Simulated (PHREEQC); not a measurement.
PHREEQC input (ion-association model, phreeqc.dat):

```
SOLUTION 1
  temp 20
  units mmol/kgw
  pH 7 charge
  S(6) 4.58
  Cu(2) 4.3
  B 0.053
END
```

Output (species under 1e-08 mol/kgw left out):

```
Initial solution 1.

-----------------------------Solution composition------------------------------

	Elements           Molality       Moles

	B                 5.300e-05   5.300e-05
	Cu(2)             4.300e-03   4.300e-03
	S(6)              4.580e-03   4.580e-03

----------------------------Description of solution----------------------------

                                       pH  =   3.375      Charge balance
                                       pe  =   4.000
    Specific Conductance (µS/cm,  20°C)  = 847
                        Density (g/cm³)  =   0.99894
                               Volume (L)  =   1.00178
                        Activity of water  =   1.000
                 Ionic strength (mol/kgw)  =   1.409e-02
                       Mass of water (kg)  =   1.000e+00
                 Total alkalinity (eq/kg)  =  -5.600e-04
                       Temperature (°C)  =  20.00
                  Electrical balance (eq)  =   9.628e-17
 Percent error, 100*(Cat-|An|)/(Cat+|An|)  =   0.00
                               Iterations  =  12
                                  Total H  = 1.110132e+02
                                  Total O  = 5.552470e+01

----------------------------Distribution of species----------------------------

                                               Log       Log       Log    mole V
   Species          Molality    Activity  Molality  Activity     Gamma  cm³/mol

   H+              4.675e-04   4.220e-04    -3.330    -3.375    -0.044      0.00
   H2O             5.551e+01   9.999e-01     1.744    -0.000     0.000     18.05
B             5.300e-05
   H3BO3           5.300e-05   5.317e-05    -4.276    -4.274     0.001     38.83
Cu(2)         4.300e-03
   Cu+2            3.360e-03   2.146e-03    -2.474    -2.668    -0.195    -26.32
   CuSO4           9.402e-04   9.432e-04    -3.027    -3.025     0.001     12.42
   CuOH+           5.730e-08   5.084e-08    -7.242    -7.294    -0.052     (0)
S(6)          4.580e-03
   SO4-2           3.547e-03   2.230e-03    -2.450    -2.652    -0.202     14.11
   CuSO4           9.402e-04   9.432e-04    -3.027    -3.025     0.001     12.42
   HSO4-           9.257e-05   8.221e-05    -4.034    -4.085    -0.052     39.99

------------------------------Saturation indices-------------------------------

  Phase               SI** log IAP   log K(293 K,   1 atm)

  H2(g)           -14.79    -17.88   -3.09  H2
  H2O(g)           -1.63     -0.00    1.63  H2O
  O2(g)           -55.41    -58.27   -2.85  O2

**For a gas, SI = log10(fugacity). Fugacity = pressure * phi / 1 atm.
  For ideal gases, phi = 1.
```

No solid was allowed to form. Rows of some solids may be left out of the saturation table. The pe isn't typed and stays at its default of 4, so the indices of metals, sulfur and redox gases mean little.
